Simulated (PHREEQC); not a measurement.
Part of a PHREEQC output (ion-association model, wateq4f.dat) (species under 1e-09 mol/kgw left out):

```
Initial solution 1.

-----------------------------Solution composition------------------------------

	Elements           Molality       Moles

	Cl                2.400e-03   2.400e-03
	Na                3.000e-05   3.000e-05
	S(6)              6.300e-02   6.300e-02
	Sr                1.200e-03   1.200e-03
	Zn                6.300e-02   6.300e-02

----------------------------Description of solution----------------------------

                                       pH  =   6.232      Charge balance
                                       pe  =   4.000
                        Activity of water  =   0.998
                 Ionic strength (mol/kgw)  =   1.323e-01
                       Mass of water (kg)  =   1.000e+00
                 Total alkalinity (eq/kg)  =   3.000e-05
                       Temperature (°C)  =  25.00
                  Electrical balance (eq)  =  -1.897e-13
 Percent error, 100*(Cat-|An|)/(Cat+|An|)  =  -0.00
                               Iterations  =  10
                                  Total H  = 1.110125e+02
                                  Total O  = 5.575825e+01

----------------------------Distribution of species----------------------------

                                               Log       Log       Log    mole V
   Species          Molality    Activity  Molality  Activity     Gamma  cm³/mol

   H+              7.197e-07   5.858e-07    -6.143    -6.232    -0.089      0.00
   OH-             2.306e-08   1.706e-08    -7.637    -7.768    -0.131     (0)
   H2O             5.551e+01   9.984e-01     1.744    -0.001     0.000     18.07
Cl            2.400e-03
   Cl-             2.324e-03   1.727e-03    -2.634    -2.763    -0.129     (0)
   ZnCl+           7.476e-05   5.600e-05    -4.126    -4.252    -0.126     (0)
   ZnOHCl          1.139e-06   1.174e-06    -5.944    -5.930     0.013     (0)
   ZnCl2           9.824e-08   1.013e-07    -7.008    -6.994     0.013     (0)
Na            3.000e-05
   Na+             2.870e-05   2.200e-05    -4.542    -4.658    -0.116     (0)
   NaSO4-          1.296e-06   9.994e-07    -5.887    -6.000    -0.113     (0)
S(6)          6.300e-02
   SO4-2           2.675e-02   9.066e-03    -1.573    -2.043    -0.470     (0)
   ZnSO4           2.483e-02   2.560e-02    -1.605    -1.592     0.013     (0)
   Zn(SO4)2-2      5.480e-03   1.886e-03    -2.261    -2.724    -0.463     (0)
   SrSO4           4.606e-04   4.749e-04    -3.337    -3.323     0.013     (0)
   NaSO4-          1.296e-06   9.994e-07    -5.887    -6.000    -0.113     (0)
   HSO4-           6.817e-07   5.164e-07    -6.166    -6.287    -0.121     (0)
Sr            1.200e-03
   Sr+2            7.394e-04   2.686e-04    -3.131    -3.571    -0.440     (0)
   SrSO4           4.606e-04   4.749e-04    -3.337    -3.323     0.013     (0)
Zn            6.300e-02
   Zn+2            3.258e-02   1.204e-02    -1.487    -1.919    -0.432     (0)
   ZnSO4           2.483e-02   2.560e-02    -1.605    -1.592     0.013     (0)
   Zn(SO4)2-2      5.480e-03   1.886e-03    -2.261    -2.724    -0.463     (0)
   ZnCl+           7.476e-05   5.600e-05    -4.126    -4.252    -0.126     (0)
   ZnOH+           2.939e-05   2.251e-05    -4.532    -4.648    -0.116     (0)
   ZnOHCl          1.139e-06   1.174e-06    -5.944    -5.930     0.013     (0)
   Zn(OH)2         4.272e-07   4.404e-07    -6.369    -6.356     0.013     (0)
   ZnCl2           9.824e-08   1.013e-07    -7.008    -6.994     0.013     (0)

------------------------------Saturation indices-------------------------------

  Phase               SI** log IAP   log K(298 K,   1 atm)

  Bianchite        -2.20     -3.97   -1.76  ZnSO4:6H2O
  Celestite         1.02     -5.61   -6.63  SrSO4
  Goslarite        -2.01     -3.97   -1.96  ZnSO4:7H2O
  H2(g)           -20.46    -23.61   -3.15  H2
  H2O(g)           -1.51     -0.00    1.51  H2O
  Halite           -9.00     -7.42    1.58  NaCl
  Mirabilite      -10.25    -11.36   -1.11  Na2SO4:10H2O
  O2(g)           -42.26    -45.15   -2.89  O2
  Thenardite      -11.18    -11.36   -0.18  Na2SO4
  Zincite(c)       -0.60     10.54   11.14  ZnO
  Zincosite        -6.97     -3.96    3.01  ZnSO4
  Zn(OH)2-a        -1.91     10.54   12.45  Zn(OH)2
  Zn(OH)2-b        -1.21     10.54   11.75  Zn(OH)2
  Zn(OH)2-c        -1.66     10.54   12.20  Zn(OH)2
  Zn(OH)2-e        -0.96     10.54   11.50  Zn(OH)2
  Zn(OH)2-g        -1.17     10.54   11.71  Zn(OH)2
  Zn2(OH)2SO4      -0.92      6.58    7.50  Zn2(OH)2SO4
  Zn2(OH)3Cl       -3.11     12.09   15.20  Zn2(OH)3Cl
  Zn3O(SO4)2      -16.40      2.62   19.02  ZnO:2ZnSO4
  Zn4(OH)6SO4      -0.73     27.67   28.40  Zn4(OH)6SO4
  Zn5(OH)8Cl2      -3.77     34.73   38.50  Zn5(OH)8Cl2
  ZnCl2           -14.47     -7.44    7.03  ZnCl2
  ZnMetal         -35.68     -9.92   25.76  Zn
  ZnO(a)           -0.77     10.54   11.31  ZnO
  ZnSO4:H2O        -3.39     -3.96   -0.57  ZnSO4:H2O

**For a gas, SI = log10(fugacity). Fugacity = pressure * phi / 1 atm.
  For ideal gases, phi = 1.
```

Question: What share of the Na does its main species hold, and what mean charge does dissolved Na carry?

Answer: Na+ holds 96 % of the Na; over all its species the charge per Na is 0.91.

Precipitation was switched off in this run. Examples of supersaturated solids here: Celestite. Others may be too. Rows of some solids may be left out of the saturation table. The pe isn't typed and stays at its default of 4, so the indices of metals, sulfur and redox gases mean little.
